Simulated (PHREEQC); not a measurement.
PHREEQC input (ion-association model, wateq4f.dat):

```
SOLUTION 1
  temp 25
  units mmol/kgw
  pH 7 charge
  N(-3) 1.8
  C(4) 4.486
  Na 0.972
END
```

Output (species under 1e-10 mol/kgw left out):

```
Initial solution 1.

-----------------------------Solution composition------------------------------

	Elements           Molality       Moles

	C(4)              4.486e-03   4.486e-03
	N(-3)             1.800e-03   1.800e-03
	Na                9.720e-04   9.720e-04

----------------------------Description of solution----------------------------

                                       pH  =   6.534      Charge balance
                                       pe  =   4.000
                        Activity of water  =   1.000
                 Ionic strength (mol/kgw)  =   2.768e-03
                       Mass of water (kg)  =   1.000e+00
                 Total alkalinity (eq/kg)  =   2.772e-03
                       Total CO2 (mol/kg)  =   4.486e-03
                       Temperature (°C)  =  25.00
                  Electrical balance (eq)  =   1.245e-15
 Percent error, 100*(Cat-|An|)/(Cat+|An|)  =   0.00
                               Iterations  =   8
                                  Total H  = 1.110224e+02
                                  Total O  = 5.551796e+01

----------------------------Distribution of species----------------------------

                                               Log       Log       Log    mole V
   Species          Molality    Activity  Molality  Activity     Gamma  cm³/mol

   H+              3.084e-07   2.923e-07    -6.511    -6.534    -0.023      0.00
   OH-             3.629e-08   3.424e-08    -7.440    -7.465    -0.025     (0)
   H2O             5.551e+01   9.999e-01     1.744    -0.000     0.000     18.07
C(4)          4.486e-03
   HCO3-           2.767e-03   2.615e-03    -2.558    -2.583    -0.025     (0)
   CO2             1.718e-03   1.719e-03    -2.765    -2.765     0.000     (0)
   NaHCO3          1.347e-06   1.348e-06    -5.871    -5.870     0.000     (0)
   CO3-2           5.258e-07   4.194e-07    -6.279    -6.377    -0.098     (0)
   NaCO3-          7.575e-09   7.159e-09    -8.121    -8.145    -0.025     (0)
N(-3)         1.800e-03
   NH4+            1.797e-03   1.696e-03    -2.746    -2.771    -0.025     (0)
   NH3             3.306e-06   3.306e-06    -5.481    -5.481     0.000     (0)
Na            9.720e-04
   Na+             9.706e-04   9.166e-04    -3.013    -3.038    -0.025     (0)
   NaHCO3          1.347e-06   1.348e-06    -5.871    -5.870     0.000     (0)
   NaCO3-          7.575e-09   7.159e-09    -8.121    -8.145    -0.025     (0)

------------------------------Saturation indices-------------------------------

  Phase               SI** log IAP   log K(298 K,   1 atm)

  CO2(g)           -1.30     -2.76   -1.47  CO2
  H2(g)           -21.07    -24.22   -3.15  H2
  H2O(g)           -1.51     -0.00    1.51  H2O
  Nahcolite        -5.07     -5.62   -0.55  NaHCO3
  Natron          -11.14    -12.45   -1.31  Na2CO3:10H2O
  NH3(g)           -7.25     -5.48    1.77  NH3
  O2(g)           -41.05    -43.94   -2.89  O2
  Thermonatrite   -12.58    -12.45    0.12  Na2CO3:H2O
  Trona           -17.28    -18.07   -0.80  NaHCO3:Na2CO3:2H2O

**For a gas, SI = log10(fugacity). Fugacity = pressure * phi / 1 atm.
  For ideal gases, phi = 1.
```

Precipitation was switched off in this run. Species that the database lacks are ignored. Rows of some solids may be left out of the saturation table. The pe isn't typed and stays at its default of 4, so the indices of metals, sulfur and redox gases mean little.
